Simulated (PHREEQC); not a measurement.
Predominance of Mn at 25 °C: total Mn 0.0009 mol/kgw, in an inert sodium salt; pH is set by adding NaOH or an inert acid, and the ionic strength runs from 0.10 to 0.25 mol/kgw over the map. No CO2 enters from the air. The second axis is pe, inside the stability field of water, with full redox equilibrium. Solids allowed: Pyrochroite, Pyrolusite, Manganite, Hausmannite, Bixbyite. Others were left out.  Each point names the form that holds most of the Mn.

Computed with PHREEQC (ion-association model, wateq4f.dat).

**Question.** Which form predominates at each of these points? (1) pH 10, pe 1 (Eh 0.06 V); (2) pH 12, pe 7 (Eh 0.41 V); (3) pH 12, pe 0 (Eh 0.00 V); (4) pH 1, pe 1 (Eh 0.06 V).

**Answer.** (1) Hausmannite (solid); (2) Pyrolusite (solid); (3) Hausmannite (solid); (4) Mn+2.

Phases and species missing from the database can't appear, and slow reactions may keep a real system off this map.
